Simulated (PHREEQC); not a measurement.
Part of a PHREEQC output (ion-association model, phreeqc.dat) (species under 1e-09 mol/kgw left out):

```
Initial solution 1.

-----------------------------Solution composition------------------------------

	Elements           Molality       Moles

	C(4)              3.387e-02   3.387e-02  Equilibrium with CO2(g)
	F                 4.000e-04   4.000e-04
	P                 2.700e-03   2.700e-03
	Si                2.100e-07   2.100e-07
	Tma               2.600e-04   2.600e-04

----------------------------Description of solution----------------------------

                                       pH  =   2.722      Charge balance
                                       pe  =   4.000
    Specific Conductance (µS/cm,  25°C)  = 743
                        Density (g/cm³)  =   0.99756
                               Volume (L)  =   1.00423
                        Activity of water  =   0.999
                 Ionic strength (mol/kgw)  =   2.251e-03
                       Mass of water (kg)  =   1.000e+00
                 Total alkalinity (eq/kg)  =  -2.840e-03
                       Total CO2 (mol/kg)  =   3.387e-02
                       Temperature (°C)  =  25.00
                  Electrical balance (eq)  =  -1.312e-17
 Percent error, 100*(Cat-|An|)/(Cat+|An|)  =  -0.00
                               Iterations  =   8
                                  Total H  = 1.110207e+02
                                  Total O  = 5.558477e+01

----------------------------Distribution of species----------------------------

                                               Log       Log       Log    mole V
   Species          Molality    Activity  Molality  Activity     Gamma  cm³/mol

   H+              1.991e-03   1.896e-03    -2.701    -2.722    -0.021      0.00
   H2O             5.551e+01   9.993e-01     1.744    -0.000     0.000     18.07
C(4)          3.387e-02
   CO2             3.382e-02   3.384e-02    -1.471    -1.471     0.000     34.43
   (CO2)2          2.101e-05   2.102e-05    -4.678    -4.677     0.000     68.87
   HCO3-           8.351e-06   7.933e-06    -5.078    -5.101    -0.022     24.70
F             4.000e-04
   HF              2.916e-04   2.917e-04    -3.535    -3.535     0.000     12.50
   F-              1.082e-04   1.026e-04    -3.966    -3.989    -0.023     -1.30
   HF2-            1.210e-07   1.148e-07    -6.917    -6.940    -0.023     22.08
P             2.700e-03
   H2PO4-          2.134e-03   2.027e-03    -2.671    -2.693    -0.022     33.22
   H3PO4           5.657e-04   5.660e-04    -3.247    -3.247     0.000     47.41
   HPO4-2          8.163e-08   6.638e-08    -7.088    -7.178    -0.090      6.77
Si            2.100e-07
   H4SiO4          2.100e-07   2.101e-07    -6.678    -6.678     0.000     52.08
Tma           2.600e-04
   Tma+            2.600e-04   2.467e-04    -3.585    -3.608    -0.023     (0)

------------------------------Saturation indices-------------------------------

  Phase               SI** log IAP   log K(298 K,   1 atm)

  Chalcedony       -3.13     -6.68   -3.55  SiO2
  CO2(g)           -0.00     -1.47   -1.47  CO2	 Pressure   1.0 atm, phi 0.994
  H2(g)           -13.49    -16.59   -3.10  H2
  H2O(g)           -1.50     -0.00    1.50  H2O
  O2(g)           -56.30    -59.19   -2.89  O2
  Quartz           -2.70     -6.68   -3.98  SiO2
  SiO2(a)          -3.97     -6.68   -2.71  SiO2

**For a gas, SI = log10(fugacity). Fugacity = pressure * phi / 1 atm.
  For ideal gases, phi = 1.
```

Question: What share of the P does its main species hold, and what mean charge does dissolved P carry?

Answer: H2PO4- holds 79 % of the P; over all its species the charge per P is -0.79.

This is a speciation only: nothing precipitates in the calculation. Complexes and solids missing from the database can't appear. (CH3)4N+ isn't in the database: it is added as a free cation with an ion size of 4 Å. SiF6-2 is the database's only silicon fluoride. Rows of some solids may be left out of the saturation table. The pe isn't typed and stays at its default of 4, so the indices of metals, sulfur and redox gases mean little. The printed conductance leaves out ions that have no diffusion coefficient in the database.
